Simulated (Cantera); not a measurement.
Input (Python, Cantera):

```python
import numpy as np
import cantera as ct

gas = ct.Solution("gri30.yaml")


def delay(T, t_max=10):
    gas.TPX = T, 500000, {'C2H4': 1, 'O2': 2.14, 'N2': 8.06}
    reactor = ct.IdealGasReactor(gas, clone=False)
    net = ct.ReactorNet([reactor])
    net.rtol, net.atol = 1e-8, 1e-16
    while net.time < t_max:
        t_old, T_old = net.time, reactor.T
        net.step()
        if reactor.T > T + 400:  # ignition: a rise of 400 K
            return t_old + (T + 400 - T_old) / (reactor.T - T_old) * (net.time - t_old)
    return np.nan


taus = []
for T in [1325, 1400, 1475, 1550, 1625]:
    taus.append(delay(T))
    print(f"T0 = {T:6g} K   tau = {taus[-1]:.4e} s")

# d ln(tau) / d ln(k), from doubling and halving each rate constant
T, sens = 1325, []
for i in range(gas.n_reactions):
    gas.set_multiplier(2.0, i)
    up = delay(T)
    gas.set_multiplier(0.5, i)
    down = delay(T)
    gas.set_multiplier(1.0, i)
    sens.append((np.log(up / down) / np.log(4.0), gas.reaction(i).equation))
sens.sort(key=lambda x: -abs(x[0]))
print(f"sensitivities at {T} K")
for s, eq in sens[:10]:
    print(f"{s:8.3f}  {eq}")
```

Output:

```
T0 =   1325 K   tau = 4.7535e-05 s
T0 =   1400 K   tau = 1.6483e-05 s
T0 =   1475 K   tau = 8.7386e-06 s
T0 =   1550 K   tau = 5.6235e-06 s
T0 =   1625 K   tau = 4.0037e-06 s
sensitivities at 1325 K
  -1.330  C2H3 + O2 <=> CH2CHO + O
   1.163  C2H3 + O2 <=> CH2O + HCO
  -1.088  H + O2 <=> O + OH
  -0.974  C2H4 + O <=> CH2CHO + H
   0.941  C2H4 + O <=> CH3 + HCO
   0.559  C2H4 + H (+M) <=> C2H5 (+M)
   0.363  H + O2 + N2 <=> HO2 + N2
  -0.275  C2H4 + H <=> C2H3 + H2
  -0.275  HCO + M <=> CO + H + M
   0.270  HCO + O2 <=> CO + HO2
```

Model: GRI-Mech 3.0 (53 species, 325 reactions), integrated in Cantera. GRI-Mech 3.0 was tuned for natural gas; its chemistry of ethylene as a main component is partial and can be far from experiment.
